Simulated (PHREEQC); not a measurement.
0.27 mol of Pyrite (FeS2) reacts with 1 kg of water at 25 °C by the database's rate law, with log area 0 (m² per mol), exponents 0.67, 0.5 (O2) and -0.11 (H+). O2 is buffered at 0.21 atm. CO2 from the air is kept out. The run lets Hematite precipitate or redissolve, and no other solid.

Computed with PHREEQC (ion-association model, phreeqc.dat).

Task: Predict dissolved Fe (mol/kgw) at time (s) = 2.25e7, 2.44e7.

Result: 
```tsv
time (s)	dissolved Fe (mol/kgw)
2.25e7	1.56e-8
2.44e7	1.97e-8
```
